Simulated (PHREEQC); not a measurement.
2.1 mol of Pyrite (FeS2) reacts with 1 kg of water holding 0.0014 mol/kgw NaHCO3 and 0.0052 mol/kgw NaCl at 25 °C by the database's rate law, with log area 1 (m² per mol), exponents 0.67, 0.5 (O2) and -0.11 (H+). Oxygen alone is held at its pressure in air (log pO2 = -0.68). CO2 from the air is kept out. Solids allowed: Hematite, Halite. Others were left out.

Equilibrium calculation in PHREEQC: ion-association model, phreeqc.dat.

```
time (s)    pH  dissolved Fe (mol/kgw)  dissolved S (mol/kgw)  Hematite (mol)
--------  ----  ----------------------  ---------------------  --------------
3000      7.15                       0                8.87e-5         2.22e-5
4750         ?                       0               0.000134         3.36e-5
7540      6.70                       0               0.000203         5.08e-5
11900     6.43                1.14e-14               0.000304         7.61e-5
18900     6.05                2.34e-14               0.000454        0.000113
30000        ?                1.72e-13               0.000659        0.000165
47500     3.52                1.82e-11               0.000874        0.000218
75400     3.11                1.28e-10                0.00115        0.000289
119000    2.84                6.47e-10                0.00156        0.000390
189000    2.62                 3.02e-9                0.00217        0.000543
300000       ?                 1.33e-8                0.00309        0.000773
475000    2.25                 5.53e-8                0.00447         0.00112
754000    2.08                 2.23e-7                0.00658         0.00164
1190000   1.91                 8.51e-7                0.00972         0.00243
1890000   1.75                 3.22e-6                 0.0146         0.00364
3000000   1.60                 1.19e-5                 0.0219         0.00547
```

Task: Some entries are withheld; supply them.

Result: 
- 4750, pH: 6.94
- 30000, pH: 5.15
- 300000, pH: 2.43
